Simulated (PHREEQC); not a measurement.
PHREEQC input (ion-association model, phreeqc.dat):

```
SOLUTION 1
  temp 20
  units mmol/kgw
  pH 7 charge
  Cl 56
  Ba 28
  Si 0.00066
END
```

Output (species under 1e-10 mol/kgw left out):

```
Initial solution 1.

-----------------------------Solution composition------------------------------

	Elements           Molality       Moles

	Ba                2.800e-02   2.800e-02
	Cl                5.600e-02   5.600e-02
	Si                6.600e-07   6.600e-07

----------------------------Description of solution----------------------------

                                       pH  =   7.054      Charge balance
                                       pe  =   4.000
    Specific Conductance (µS/cm,  20°C)  = 5465
                        Density (g/cm³)  =   1.00335
                               Volume (L)  =   1.00247
                        Activity of water  =   0.999
                 Ionic strength (mol/kgw)  =   8.400e-02
                       Mass of water (kg)  =   1.000e+00
                 Total alkalinity (eq/kg)  =   5.708e-18
                       Temperature (°C)  =  20.00
                  Electrical balance (eq)  =  -1.037e-15
 Percent error, 100*(Cat-|An|)/(Cat+|An|)  =  -0.00
                               Iterations  =   4
                                  Total H  = 1.110124e+02
                                  Total O  = 5.550622e+01

----------------------------Distribution of species----------------------------

                                               Log       Log       Log    mole V
   Species          Molality    Activity  Molality  Activity     Gamma  cm³/mol

   H+              1.060e-07   8.840e-08    -6.975    -7.054    -0.079      0.00
   OH-             9.963e-08   7.733e-08    -7.002    -7.112    -0.110     -4.01
   H2O             5.551e+01   9.986e-01     1.744    -0.001     0.000     18.05
Ba            2.800e-02
   Ba+2            2.800e-02   1.084e-02    -1.553    -1.965    -0.412    -12.38
   BaOH+           5.217e-09   4.150e-09    -8.283    -8.382    -0.099     (0)
Cl            5.600e-02
   Cl-             5.600e-02   4.371e-02    -1.252    -1.359    -0.108     18.14
Si            6.600e-07
   H4SiO4          6.588e-07   6.717e-07    -6.181    -6.173     0.008     52.53
   H3SiO4-         1.196e-09   9.361e-10    -8.922    -9.029    -0.106     28.07

------------------------------Saturation indices-------------------------------

  Phase               SI** log IAP   log K(293 K,   1 atm)

  Chalcedony       -2.56     -6.17   -3.61  SiO2
  H2(g)           -22.15    -25.24   -3.09  H2
  H2O(g)           -1.63     -0.00    1.63  H2O
  O2(g)           -40.70    -43.55   -2.85  O2
  Quartz           -2.12     -6.17   -4.06  SiO2
  SiO2(a)          -3.42     -6.17   -2.75  SiO2

**For a gas, SI = log10(fugacity). Fugacity = pressure * phi / 1 atm.
  For ideal gases, phi = 1.
```

Precipitation was switched off in this run. Complexes and solids missing from the database can't appear. Rows of some solids may be left out of the saturation table. The pe isn't typed and stays at its default of 4, so the indices of metals, sulfur and redox gases mean little.
